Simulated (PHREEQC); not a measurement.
H2SO4 is added in steps, without added water, to 1 kg of water holding 0.041 mol/kgw HF, 0.14 mol/kgw NH4HF2, 0.00018 mol/kgw (NH4)2SiF6 and 0.00026 mol/kgw H3PO4, at 25 °C. Oxygen is held at 0.21 atm. CO2 is held at log p = -1 (atm). Precipitation was switched off in this run.

Base run: PHREEQC, ion-association model, wateq4f.dat. Each further column changes one thing. The table gives pH.

```json
[
 {"H2SO4 added (mol)": "0", "base": "3.06", "NH4HF2 from 0.14 to 0.21 mol/kgw": "3.11", "0.01 mol/kgw NH4HSO4 added": "3.00", "diluted 5-fold with water": "3.07", "solids may form": "3.06"},
 {"H2SO4 added (mol)": "0.01172", "base": "2.92", "NH4HF2 from 0.14 to 0.21 mol/kgw": "3.00", "0.01 mol/kgw NH4HSO4 added": "2.85", "diluted 5-fold with water": "2.42", "solids may form": "2.92"},
 {"H2SO4 added (mol)": "0.02109", "base": "2.80", "NH4HF2 from 0.14 to 0.21 mol/kgw": "2.92", "0.01 mol/kgw NH4HSO4 added": "2.73", "diluted 5-fold with water": "1.99", "solids may form": "2.80"},
 {"H2SO4 added (mol)": "0.03281", "base": "2.64", "NH4HF2 from 0.14 to 0.21 mol/kgw": "2.81", "0.01 mol/kgw NH4HSO4 added": "2.56", "diluted 5-fold with water": "1.69", "solids may form": "2.64"},
 {"H2SO4 added (mol)": "0.04219", "base": "2.50", "NH4HF2 from 0.14 to 0.21 mol/kgw": "2.72", "0.01 mol/kgw NH4HSO4 added": "2.42", "diluted 5-fold with water": "1.54", "solids may form": "2.50"},
 {"H2SO4 added (mol)": "0.05391", "base": "2.31", "NH4HF2 from 0.14 to 0.21 mol/kgw": "2.60", "0.01 mol/kgw NH4HSO4 added": "2.22", "diluted 5-fold with water": "1.41", "solids may form": "2.31"},
 {"H2SO4 added (mol)": "0.06328", "base": "2.14", "NH4HF2 from 0.14 to 0.21 mol/kgw": "2.50", "0.01 mol/kgw NH4HSO4 added": "2.06", "diluted 5-fold with water": "1.32", "solids may form": "2.14"},
 {"H2SO4 added (mol)": "0.075", "base": "1.94", "NH4HF2 from 0.14 to 0.21 mol/kgw": "2.36", "0.01 mol/kgw NH4HSO4 added": "1.87", "diluted 5-fold with water": "1.24", "solids may form": "1.94"}
]
```

wateq4f.dat counts part of the HF as a dimer, H2F2, which phreeqc.dat doesn't know; its constant is uncertain. H3PO4, which wateq4f.dat lacks, is added to it with the constant of phreeqc.dat. SiF6-2 is the database's only silicon fluoride. Solids allowed in the column 'solids may form': SiO2(a).
